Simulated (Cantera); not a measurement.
Cantera with NASA thermochemical tables; ideal gases at 1 bar, condensed phases pure. Values are per mole of reaction as written; species without (g) are pure solids or liquids, kept so even where they would boil at 1 bar. TiO: taken at fixed stoichiometry.

### Question
Between 300 and 1700 K, where is each reaction favourable under standard conditions?
- H2(g) + 8 TiO2 → 2 Ti4O7 + H2O2(g)
- 2 Ti3O5 + H2O(g) → H2O2(g) + 3 Ti2O3
- Ti3O5 → 3 TiO + 2 O(g)

### Answer
- H2(g) + 8 TiO2 → 2 Ti4O7 + H2O2(g): ΔG° is 583 kJ at 300 K and 435 kJ at 1700 K; it stays positive (K < 1). ΔH° is 640 kJ and ΔS° 121 J/K at 1700 K.
- 2 Ti3O5 + H2O(g) → H2O2(g) + 3 Ti2O3: ΔG° is 456 kJ at 300 K and 453 kJ at 1700 K; it stays positive (K < 1). ΔH° is 475 kJ and ΔS° 13 J/K at 1700 K.
- Ti3O5 → 3 TiO + 2 O(g): ΔG° is 1240 kJ at 300 K and 850 kJ at 1700 K; it stays positive (K < 1). ΔH° is 1340 kJ and ΔS° 288 J/K at 1700 K.
